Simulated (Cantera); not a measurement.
**Thermodynamics of silicon etching in halogen gases, feed Si + Br₂ + H₂**

Input: 1 mol Si, 2.7 mol Br₂, 0.33 mol H₂, at 2.70 Pa.

Method: chemical equilibrium by Gibbs-energy minimisation in Cantera with the NASA 1993 tables (ideal gas, pure condensed phases). Candidate condensed phases: Br₂, Si; 19 gas species. The tables' values for SiBr₃, SiBr are old estimates; treat these amounts as uncertain. Kinetics and transport are ignored.

From 275 °C to 1375 °C nothing is condensed. The main Si-bearing gas is SiBr₄ at 275 °C and SiBr₂ at 1375 °C.

```tsv
T (°C)	x Br	x SiBr₄	x HBr	x SiBr₂	x Br₂	x H₂	x SiBr₃
275	3.00e-5	0.493	0.325	<1e-12	0.182	6.58e-12	<1e-12
375	0.000802	0.492	0.325	<1e-12	0.182	2.39e-10	6.01e-12
475	0.00886	0.490	0.324	<1e-12	0.177	3.42e-9	1.70e-9
575	0.0521	0.480	0.317	3.56e-11	0.151	2.92e-8	1.32e-7
675	0.167	0.451	0.298	2.02e-8	0.0835	2.35e-7	4.93e-6
775	0.273	0.425	0.281	8.24e-6	0.0208	3.09e-6	0.000142
875	0.307	0.410	0.274	0.00212	0.00369	4.91e-5	0.00309
975	0.433	0.239	0.224	0.0821	0.00140	0.000216	0.0192
1075	0.604	0.0186	0.156	0.209	0.000664	0.000481	0.0107
1175	0.625	0.000596	0.145	0.224	0.000209	0.00257	0.00243
1275	0.637	2.74e-5	0.128	0.223	7.46e-5	0.0100	0.000617
1375	0.658	1.82e-6	0.0964	0.213	3.11e-5	0.0229	0.000180
```
x: gas mole fraction; nothing condenses.
